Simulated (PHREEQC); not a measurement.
PHREEQC input (ion-association model, phreeqc.dat):

```
SOLUTION 1
  temp 25
  units mmol/kgw
  pH 7 charge
  F 1.8
  Cl 4.8
  Na 4.8
  S(6) 0.0477
  Mn(2) 0.0477
END
```

Output (species under 1e-08 mol/kgw left out):

```
Initial solution 1.

-----------------------------Solution composition------------------------------

	Elements           Molality       Moles

	Cl                4.800e-03   4.800e-03
	F                 1.800e-03   1.800e-03
	Mn(2)             4.770e-05   4.770e-05
	Na                4.800e-03   4.800e-03
	S(6)              4.770e-05   4.770e-05

----------------------------Description of solution----------------------------

                                       pH  =   3.099      Charge balance
                                       pe  =   4.000
    Specific Conductance (µS/cm,  25°C)  = 910
                        Density (g/cm³)  =   0.99728
                               Volume (L)  =   1.00306
                        Activity of water  =   1.000
                 Ionic strength (mol/kgw)  =   5.839e-03
                       Mass of water (kg)  =   1.000e+00
                 Total alkalinity (eq/kg)  =  -1.800e-03
                       Temperature (°C)  =  25.00
                  Electrical balance (eq)  =  -1.745e-16
 Percent error, 100*(Cat-|An|)/(Cat+|An|)  =  -0.00
                               Iterations  =   7
                                  Total H  = 1.110142e+02
                                  Total O  = 5.550641e+01

----------------------------Distribution of species----------------------------

                                               Log       Log       Log    mole V
   Species          Molality    Activity  Molality  Activity     Gamma  cm³/mol

   H+              8.566e-04   7.961e-04    -3.067    -3.099    -0.032      0.00
   H2O             5.551e+01   9.998e-01     1.744    -0.000     0.000     18.07
Cl            4.800e-03
   Cl-             4.799e-03   4.421e-03    -2.319    -2.354    -0.036     18.12
   MnCl+           6.660e-07   6.149e-07    -6.177    -6.211    -0.035     -3.06
F             1.800e-03
   HF              9.377e-04   9.389e-04    -3.028    -3.027     0.001     12.50
   F-              8.540e-04   7.864e-04    -3.069    -3.104    -0.036     -1.27
   HF2-            3.073e-06   2.833e-06    -5.512    -5.548    -0.035     22.10
   NaF             2.001e-06   2.003e-06    -5.699    -5.698     0.001      7.26
   MnF+            2.011e-07   1.857e-07    -6.696    -6.731    -0.035     (0)
Mn(2)         4.770e-05
   Mn+2            4.664e-05   3.414e-05    -4.331    -4.467    -0.135    -20.17
   MnCl+           6.660e-07   6.149e-07    -6.177    -6.211    -0.035     -3.06
   MnF+            2.011e-07   1.857e-07    -6.696    -6.731    -0.035     (0)
   MnSO4           1.940e-07   1.943e-07    -6.712    -6.712     0.001     22.54
Na            4.800e-03
   Na+             4.797e-03   4.427e-03    -2.319    -2.354    -0.035     -1.41
   NaF             2.001e-06   2.003e-06    -5.699    -5.698     0.001      7.26
   NaSO4-          7.685e-07   7.101e-07    -6.114    -6.149    -0.034     14.12
S(6)          4.770e-05
   SO4-2           4.405e-05   3.200e-05    -4.356    -4.495    -0.139     14.68
   HSO4-           2.687e-06   2.477e-06    -5.571    -5.606    -0.035     40.32
   NaSO4-          7.685e-07   7.101e-07    -6.114    -6.149    -0.034     14.12
   MnSO4           1.940e-07   1.943e-07    -6.712    -6.712     0.001     22.54

------------------------------Saturation indices-------------------------------

  Phase               SI** log IAP   log K(298 K,   1 atm)

  H2(g)           -14.25    -17.35   -3.10  H2
  H2O(g)           -1.50     -0.00    1.50  H2O
  Halite           -6.28     -4.71    1.57  NaCl
  Hausmannite     -41.64     19.39   61.03  Mn3O4
  Manganite       -16.51      8.83   25.34  MnOOH
  O2(g)           -54.79    -57.68   -2.89  O2
  Pyrochroite     -13.47      1.73   15.20  Mn(OH)2
  Pyrolusite      -25.45     15.93   41.38  MnO2:H2O

**For a gas, SI = log10(fugacity). Fugacity = pressure * phi / 1 atm.
  For ideal gases, phi = 1.
```

No solid was allowed to form. Species that the database lacks are ignored. Rows of some solids may be left out of the saturation table. The pe isn't typed and stays at its default of 4, so the indices of metals, sulfur and redox gases mean little.
